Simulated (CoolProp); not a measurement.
The fluid at 368.17 K and 0.0702 MPa is compressed adiabatically to 0.412 MPa with isentropic efficiency 0.7. The same conditions are run with several fluids, on thermodynamics alone (safety and materials aside).

Computed with CoolProp (reference Helmholtz-energy equation of state of each fluid (n-heptane: Span 2003; isopentane: Lemmon 2006; R22: Kamei 1995; neopentane: Lemmon 2006)).

Rank n-heptane, isopentane, R22, neopentane by work (kJ/kg), highest first.

neopentane (110), isopentane (109), R22 (99.6), n-heptane (70.6)

```csv
fluid,final temperature (K),final phase,final density (kg/m³)
n-heptane,427.7,"two-phase, vapour fraction 0.852",15.8
isopentane,423.6,gas,8.96
R22,495.7,gas,8.73
neopentane,422.2,gas,8.91
```
